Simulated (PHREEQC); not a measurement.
PHREEQC input (ion-association model, wateq4f.dat):

```
SOLUTION 1
  temp 25
  units mmol/kgw
  pH 7 charge
  F 10.5
  S(6) 49.23
  Cu(2) 0.23
  Mn(2) 49
END
```

Output (species under 1e-08 mol/kgw left out):

```
Initial solution 1.

-----------------------------Solution composition------------------------------

	Elements           Molality       Moles

	Cu(2)             2.300e-04   2.300e-04
	F                 1.050e-02   1.050e-02
	Mn(2)             4.900e-02   4.900e-02
	S(6)              4.923e-02   4.923e-02

----------------------------Description of solution----------------------------

                                       pH  =   2.797      Charge balance
                                       pe  =   4.000
                        Activity of water  =   0.998
                 Ionic strength (mol/kgw)  =   1.193e-01
                       Mass of water (kg)  =   1.000e+00
                 Total alkalinity (eq/kg)  =  -1.050e-02
                       Temperature (°C)  =  25.00
                  Electrical balance (eq)  =   1.197e-13
 Percent error, 100*(Cat-|An|)/(Cat+|An|)  =   0.00
                               Iterations  =   9
                                  Total H  = 1.110229e+02
                                  Total O  = 5.570314e+01

----------------------------Distribution of species----------------------------

                                               Log       Log       Log    mole V
   Species          Molality    Activity  Molality  Activity     Gamma  cm³/mol

   H+              1.952e-03   1.597e-03    -2.709    -2.797    -0.087      0.00
   H2O             5.551e+01   9.984e-01     1.744    -0.001     0.000     18.07
Cu(2)         2.300e-04
   Cu+2            1.301e-04   4.955e-05    -3.886    -4.305    -0.419     (0)
   CuSO4           9.675e-05   9.944e-05    -4.014    -4.002     0.012     (0)
   CuF+            3.136e-06   2.419e-06    -5.504    -5.616    -0.113     (0)
F             1.050e-02
   HF              6.253e-03   6.427e-03    -2.204    -2.192     0.012     (0)
   F-              3.587e-03   2.683e-03    -2.445    -2.571    -0.126     (0)
   MnF+            2.708e-04   2.091e-04    -3.567    -3.680    -0.112     (0)
   H2F2            1.047e-04   1.076e-04    -3.980    -3.968     0.012     (0)
   HF2-            8.845e-05   6.616e-05    -4.053    -4.179    -0.126     (0)
   CuF+            3.136e-06   2.419e-06    -5.504    -5.616    -0.113     (0)
Mn(2)         4.900e-02
   Mn+2            2.958e-02   1.126e-02    -1.529    -1.948    -0.419     (0)
   MnSO4           1.915e-02   1.969e-02    -1.718    -1.706     0.012     (0)
   MnF+            2.708e-04   2.091e-04    -3.567    -3.680    -0.112     (0)
S(6)          4.923e-02
   SO4-2           2.798e-02   9.829e-03    -1.553    -2.007    -0.454     (0)
   MnSO4           1.915e-02   1.969e-02    -1.718    -1.706     0.012     (0)
   HSO4-           1.997e-03   1.526e-03    -2.700    -2.816    -0.117     (0)
   CuSO4           9.675e-05   9.944e-05    -4.014    -4.002     0.012     (0)

------------------------------Saturation indices-------------------------------

  Phase               SI** log IAP   log K(298 K,   1 atm)

  Antlerite       -12.03     -3.74    8.29  Cu3(OH)4SO4
  Birnessite      -26.36     17.24   43.60  MnO2
  Brochantite     -17.79     -2.45   15.34  Cu4(OH)6SO4
  Chalcanthite     -3.68     -6.32   -2.64  CuSO4:5H2O
  Cu(OH)2          -7.35      1.29    8.64  Cu(OH)2
  CuF2             -8.83     -9.45   -0.62  CuF2
  CuF2:2H2O        -4.90     -9.45   -4.55  CuF2:2H2O
  CuOCuSO4        -16.55     -5.02   11.53  CuO:CuSO4
  CuSO4            -9.32     -6.31    3.01  CuSO4
  H2(g)           -13.59    -16.74   -3.15  H2
  H2O(g)           -1.51     -0.00    1.51  H2O
  Hausmannite     -36.50     24.53   61.03  Mn3O4
  Langite         -19.24     -2.45   16.79  Cu4(OH)6SO4:H2O
  Manganite       -14.90     10.44   25.34  MnOOH
  MnSO4            -6.62     -3.96    2.67  MnSO4
  Nsutite         -25.33     17.24   42.56  MnO2
  O2(g)           -56.00    -58.89   -2.89  O2
  Pyrochroite     -11.56      3.64   15.20  Mn(OH)2
  Pyrolusite      -24.14     17.24   41.38  MnO2
  Tenorite         -6.33      1.29    7.62  CuO

**For a gas, SI = log10(fugacity). Fugacity = pressure * phi / 1 atm.
  For ideal gases, phi = 1.
```

This is a speciation only: nothing precipitates in the calculation. Species that the database lacks are ignored. Rows of some solids may be left out of the saturation table. The pe isn't typed and stays at its default of 4, so the indices of metals, sulfur and redox gases mean little.
